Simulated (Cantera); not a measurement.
Cantera with NASA thermochemical tables; ideal gases at 1 bar, condensed phases pure. Values are per mole of reaction as written; species without (g) are pure solids or liquids, kept so even where they would boil at 1 bar.

### Question
Between 1950 and 2950 K, where is each reaction favourable under standard conditions?
- H2O2(g) + Zr ⇌ ZrO2 + H2(g)

### Answer
- H2O2(g) + Zr ⇌ ZrO2 + H2(g): ΔG° is -815 kJ at 1950 K and -742 kJ at 2950 K; it stays negative (K > 1). ΔH° is -966 kJ and ΔS° -76 J/K at 2950 K.
